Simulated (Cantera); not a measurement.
## Equilibrium for silicon oxide and oxynitride deposition: SiH4 + NO + H2

Input: 1 mol SiH4, 0.58 mol NO, a varied amount of H2, held at 100000 Pa.

Method: chemical equilibrium by Gibbs-energy minimisation in Cantera with the NASA 1993 tables (ideal gas, pure condensed phases). Candidate condensed phases: H2O, Si, SiO2, Si2N2O, Si3N4; 35 gas species. Each liquid is taken as pure. Mutual solubility and eutectic melting of coexisting phases are not modelled. The tables hold silica as quartz up to 1696 K and as liquid above; real silica turns to tridymite and cristobalite and melts near 1996 K. The numbers say what is thermodynamically allowed, not how fast it happens.

Problem. Map the stable condensed phases over T = 1548, 1598, 1648, 1698, 1748, 1798, 1848, 1898, 1948, 1998, 2048, 2098 K and n(H2) in mol = 0.65, 1, 1.6, 2.5, 3.9, 6, 9.4, 15.

Solution. 
```
T in K \ n(H2) in mol
         0.65    1  1.6  2.5  3.9    6  9.4   15
   2098     A    A    B    B    B    B    B    B
   2048     A    A    A    A    A    B    B    B
   1998     A    A    A    A    A    A    A    B
   1948     A    A    A    A    A    A    A    A
   1898     A    A    A    A    A    A    A    A
   1848     C    C    C    A    A    A    A    A
   1798     C    C    C    C    C    A    A    A
   1748     C    C    C    C    C    C    C    A
   1698     C    C    C    C    C    C    C    C
   1648     C    C    C    C    C    C    C    C
   1598     C    C    C    C    C    C    C    C
   1548     C    C    C    C    C    C    C    C
```
A: Si + Si2N2O; B: Si; C: Si + SiO2 + Si2N2O.
